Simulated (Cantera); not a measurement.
A perfectly stirred reactor is fed with 2.85 % C₂H₄, 20.4 % O₂, 76.8 % N₂, at 10.0 bar; it is adiabatic with a 550 K inlet, and is followed from long to short residence time, starting on the burning branch (τ in s: 0.081, 0.037, 0.017, 0.0074, 0.0034, 0.0015, 0.00068, 0.00031, 0.00014, 6.2e-05).

Model: GRI-Mech 3.0 (53 species, 325 reactions), integrated in Cantera. GRI-Mech 3.0 was tuned for natural gas; its chemistry of ethylene as a main component is partial and can be far from experiment.

Problem. Predict: blow-out, bracketed by the residence times tried; x(C₂H₄) at τ = 81.0 ms; x(O₂) at τ = 81.0 ms; x(CO) at τ = 81.0 ms; x(H) at τ = 81.0 ms; x(C₂H₄) at τ = 1.50 ms; x(O₂) at τ = 1.50 ms; x(CO) at τ = 1.50 ms; x(C₂H₆) at τ = 1.50 ms; x(H) at τ = 1.50 ms.

Solution. 
```
Property                                                                         Value
------------------------------------------------  ------------------------------------
blow-out, bracketed by the residence times tried  burning at 0.680 ms, out at 0.310 ms
x(C₂H₄) at τ = 81.0 ms                                                         5.69e-6
x(O₂) at τ = 81.0 ms                                                             0.118
x(CO) at τ = 81.0 ms                                                          0.000150
x(H) at τ = 81.0 ms                                                            2.14e-7
x(C₂H₄) at τ = 1.50 ms                                                         8.39e-5
x(O₂) at τ = 1.50 ms                                                             0.120
x(CO) at τ = 1.50 ms                                                           0.00284
x(C₂H₆) at τ = 1.50 ms                                                         5.67e-9
x(H) at τ = 1.50 ms                                                            8.04e-6
```
